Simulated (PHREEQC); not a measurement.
PHREEQC input (ion-association model, phreeqc.dat):

```
SOLUTION 1
  temp 5
  units mol/kgw
  pH 7 charge
  C(4) 0.25
  Na 0.25
  P 3.3e-05
  K 6.6e-05
END
```

Output (species under 1e-08 mol/kgw left out):

```
Initial solution 1.

-----------------------------Solution composition------------------------------

	Elements           Molality       Moles

	C(4)              2.500e-01   2.500e-01
	K                 6.600e-05   6.600e-05
	Na                2.500e-01   2.500e-01
	P                 3.300e-05   3.300e-05

----------------------------Description of solution----------------------------

                                       pH  =   8.187      Charge balance
                                       pe  =   4.000
    Specific Conductance (µS/cm,   5°C)  = 10025
                        Density (g/cm³)  =   1.01594
                               Volume (L)  =   1.00493
                        Activity of water  =   0.992
                 Ionic strength (mol/kgw)  =   2.340e-01
                       Mass of water (kg)  =   1.000e+00
                 Total alkalinity (eq/kg)  =   2.500e-01
                       Total CO2 (mol/kg)  =   2.500e-01
                       Temperature (°C)  =   5.00
                  Electrical balance (eq)  =   7.190e-16
 Percent error, 100*(Cat-|An|)/(Cat+|An|)  =   0.00
                               Iterations  =   8
                                  Total H  = 1.112556e+02
                                  Total O  = 5.625293e+01

----------------------------Distribution of species----------------------------

                                               Log       Log       Log    mole V
   Species          Molality    Activity  Molality  Activity     Gamma  cm³/mol

   OH-             4.057e-07   2.845e-07    -6.392    -6.546    -0.154     -4.91
   H2O             5.551e+01   9.918e-01     1.744    -0.004     0.000     18.02
C(4)          2.500e-01
   HCO3-           2.257e-01   1.676e-01    -0.646    -0.776    -0.129     23.43
   NaHCO3          1.745e-02   1.842e-02    -1.758    -1.735     0.023      1.80
   CO2             3.417e-03   3.606e-03    -2.466    -2.443     0.023     33.37
   CO3-2           2.366e-03   7.196e-04    -2.626    -3.143    -0.517     -6.80
   NaCO3-          1.052e-03   7.864e-04    -2.978    -3.104    -0.126     -2.76
   (CO2)2          1.077e-07   1.137e-07    -6.968    -6.944     0.023     66.74
K             6.600e-05
   K+              6.600e-05   4.666e-05    -4.180    -4.331    -0.151      8.46
Na            2.500e-01
   Na+             2.315e-01   1.730e-01    -0.635    -0.762    -0.126     -2.26
   NaHCO3          1.745e-02   1.842e-02    -1.758    -1.735     0.023      1.80
   NaCO3-          1.052e-03   7.864e-04    -2.978    -3.104    -0.126     -2.76
   NaHPO4-         3.708e-06   2.754e-06    -5.431    -5.560    -0.129     46.09
P             3.300e-05
   HPO4-2          2.799e-05   8.162e-06    -4.553    -5.088    -0.535      8.43
   NaHPO4-         3.708e-06   2.754e-06    -5.431    -5.560    -0.129     46.09
   H2PO4-          1.297e-06   9.634e-07    -5.887    -6.016    -0.129     34.15

------------------------------Saturation indices-------------------------------

  Phase               SI** log IAP   log K(278 K,   1 atm)

  CO2(g)           -1.25     -2.44   -1.19  CO2
  H2(g)           -24.40    -27.43   -3.03  H2
  H2O(g)           -2.06     -0.00    2.06  H2O
  O2(g)           -41.73    -44.44   -2.71  O2

**For a gas, SI = log10(fugacity). Fugacity = pressure * phi / 1 atm.
  For ideal gases, phi = 1.
```

This is a speciation only: nothing precipitates in the calculation. Complexes and solids missing from the database can't appear. At this temperature some constants are extrapolated from 25 °C, and those without enthalpy data are left unchanged. Rows of some solids may be left out of the saturation table. The pe isn't typed and stays at its default of 4, so the indices of metals, sulfur and redox gases mean little. Solids whose constants lack an enthalpy keep their 25 °C log K in the table.
